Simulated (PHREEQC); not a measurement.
PHREEQC input (ion-association model, wateq4f.dat):

```
SOLUTION 1
  temp 54
  units mol/kgw
  pH 7 charge
  S(6) 0.10017
  Zn 0.1015
  Cl 0.003
  Na 0.00034
END
```

Output (species under 1e-12 mol/kgw left out):

```
Initial solution 1.

-----------------------------Solution composition------------------------------

	Elements           Molality       Moles

	Cl                3.000e-03   3.000e-03
	Na                3.400e-04   3.400e-04
	S(6)              1.002e-01   1.002e-01
	Zn                1.015e-01   1.015e-01

----------------------------Description of solution----------------------------

                                       pH  =   5.192      Charge balance
                                       pe  =   4.000
                        Activity of water  =   0.998
                 Ionic strength (mol/kgw)  =   1.922e-01
                       Mass of water (kg)  =   1.000e+00
                 Total alkalinity (eq/kg)  =   7.129e-15
                       Temperature (°C)  =  54.00
                  Electrical balance (eq)  =  -8.240e-12
 Percent error, 100*(Cat-|An|)/(Cat+|An|)  =  -0.00
                               Iterations  =   8
                                  Total H  = 1.110125e+02
                                  Total O  = 5.590692e+01

----------------------------Distribution of species----------------------------

                                               Log       Log       Log    mole V
   Species          Molality    Activity  Molality  Activity     Gamma  cm³/mol

   H+              8.135e-06   6.431e-06    -5.090    -5.192    -0.102      0.00
   OH-             1.485e-08   1.036e-08    -7.828    -7.984    -0.156     (0)
   H2O             5.551e+01   9.976e-01     1.744    -0.001     0.000     18.27
Cl            3.000e-03
   Cl-             2.656e-03   1.865e-03    -2.576    -2.729    -0.153     (0)
   ZnCl+           3.427e-04   2.431e-04    -3.465    -3.614    -0.149     (0)
   ZnCl2           5.052e-07   5.281e-07    -6.297    -6.277     0.019     (0)
   ZnOHCl          1.384e-07   1.446e-07    -6.859    -6.840     0.019     (0)
   ZnCl3-          1.826e-09   1.295e-09    -8.738    -8.888    -0.149     (0)
   ZnCl4-2         5.252e-12   1.493e-12   -11.280   -11.826    -0.546     (0)
Na            3.400e-04
   Na+             3.206e-04   2.351e-04    -3.494    -3.629    -0.135     (0)
   NaSO4-          1.940e-05   1.432e-05    -4.712    -4.844    -0.132     (0)
S(6)          1.002e-01
   ZnSO4           4.264e-02   4.457e-02    -1.370    -1.351     0.019     (0)
   SO4-2           3.678e-02   1.028e-02    -1.434    -1.988    -0.554     (0)
   Zn(SO4)2-2      1.036e-02   3.037e-03    -1.985    -2.518    -0.533     (0)
   NaSO4-          1.940e-05   1.432e-05    -4.712    -4.844    -0.132     (0)
   HSO4-           1.793e-05   1.291e-05    -4.746    -4.889    -0.143     (0)
Zn            1.015e-01
   Zn+2            4.814e-02   1.510e-02    -1.318    -1.821    -0.504     (0)
   ZnSO4           4.264e-02   4.457e-02    -1.370    -1.351     0.019     (0)
   Zn(SO4)2-2      1.036e-02   3.037e-03    -1.985    -2.518    -0.533     (0)
   ZnCl+           3.427e-04   2.431e-04    -3.465    -3.614    -0.149     (0)
   ZnOH+           2.590e-05   1.906e-05    -4.587    -4.720    -0.133     (0)
   ZnCl2           5.052e-07   5.281e-07    -6.297    -6.277     0.019     (0)
   ZnOHCl          1.384e-07   1.446e-07    -6.859    -6.840     0.019     (0)
   Zn(OH)2         4.374e-09   4.572e-09    -8.359    -8.340     0.019     (0)
   ZnCl3-          1.826e-09   1.295e-09    -8.738    -8.888    -0.149     (0)
   ZnCl4-2         5.252e-12   1.493e-12   -11.280   -11.826    -0.546     (0)

------------------------------Saturation indices-------------------------------

  Phase               SI** log IAP   log K(327 K,   1 atm)

  Bianchite        -2.04     -3.82   -1.78  ZnSO4:6H2O
  Goslarite        -2.07     -3.82   -1.75  ZnSO4:7H2O
  H2(g)           -18.38    -21.65   -3.26  H2
  H2O(g)           -0.83     -0.00    0.83  H2O
  Halite           -8.00     -6.36    1.64  NaCl
  Mirabilite       -9.38     -9.26    0.12  Na2SO4:10H2O
  O2(g)           -37.51    -40.56   -3.05  O2
  Thenardite       -9.03     -9.25   -0.22  Na2SO4
  Zincite(c)       -1.16      8.56    9.72  ZnO
  Zincosite        -5.57     -3.81    1.76  ZnSO4
  Zn(OH)2-a        -3.89      8.56   12.45  Zn(OH)2
  Zn(OH)2-b        -3.19      8.56   11.75  Zn(OH)2
  Zn(OH)2-c        -3.64      8.56   12.20  Zn(OH)2
  Zn(OH)2-e        -2.94      8.56   11.50  Zn(OH)2
  Zn(OH)2-g        -3.15      8.56   11.71  Zn(OH)2
  Zn2(OH)2SO4      -2.75      4.75    7.50  Zn2(OH)2SO4
  Zn2(OH)3Cl       -6.00      9.20   15.20  Zn2(OH)3Cl
  Zn3O(SO4)2      -14.05      0.94   14.99  ZnO:2ZnSO4
  Zn4(OH)6SO4      -6.53     21.87   28.40  Zn4(OH)6SO4
  Zn5(OH)8Cl2     -11.54     26.96   38.50  Zn5(OH)8Cl2
  ZnCl2           -13.17     -7.28    5.89  ZnCl2
  ZnMetal         -33.19     -9.82   23.37  Zn
  ZnO(a)           -2.75      8.56   11.31  ZnO
  ZnSO4:H2O        -2.55     -3.81   -1.26  ZnSO4:H2O

**For a gas, SI = log10(fugacity). Fugacity = pressure * phi / 1 atm.
  For ideal gases, phi = 1.
```

This is a speciation only: nothing precipitates in the calculation. Away from 25 °C the constants follow the database's enthalpies or fits; those with neither stay at their 25 °C values. Rows of some solids may be left out of the saturation table. The pe isn't typed and stays at its default of 4, so the indices of metals, sulfur and redox gases mean little. Solids whose constants lack an enthalpy keep their 25 °C log K in the table.
